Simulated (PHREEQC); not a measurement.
Brine

Dissolve 0.0019 mol/kgw KOH, 0.14 mol/kgw Na2SO4 and 0.012 mol/kgw KI at 25 °C. Closed to the air; pH follows from the charge balance.

Equilibrium calculation in PHREEQC: ion-association model, wateq4f.dat.

Precipitation was switched off in this run.

Problem. What pH, activity of water, ionic strength does the model give?

Solution. pH 11.10; activity of water 0.993; ionic strength 0.367 mol/kgw.

Problem. In which forms is Na present?

Solution. Na+ 89 %, NaSO4- 11 % of the Na.

Complexes and solids missing from the database can't appear.
